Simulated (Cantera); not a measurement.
An adiabatic, constant-pressure homogeneous reactor starts with C2H4 : O2 : N2 = 1 : 3.26 : 16.6 (molar parts), equivalence ratio 0.92, at 1350 K and 173 Torr.

Model: GRI-Mech 3.0 (53 species, 325 reactions), integrated in Cantera. GRI-Mech 3.0 was tuned for natural gas; its chemistry of ethylene as a main component is partial and can be far from experiment.

Q: Predict: time of steepest temperature rise; temperature at 8.00 s; equilibrium temperature; x(O2) at 8.00 s; x(NO) at 8.00 s; x(CO) at 8.00 s; x(H2) at 8.00 s.

A: 
```json
{
  "time_of_steepest_temperature_rise": "0.331 ms",
  "temperature at 8.00 s": "2523 K",
  "equilibrium_temperature": "2523 K",
  "x(O2) at 8.00 s": "0.0240 (gas-phase equilibrium 0.0240)",
  "x(NO) at 8.00 s": "0.00802 (gas-phase equilibrium 0.00802)",
  "x(CO) at 8.00 s": "0.0335 (gas-phase equilibrium 0.0335)",
  "x(H2) at 8.00 s": "0.00700 (gas-phase equilibrium 0.00700)"
}
```
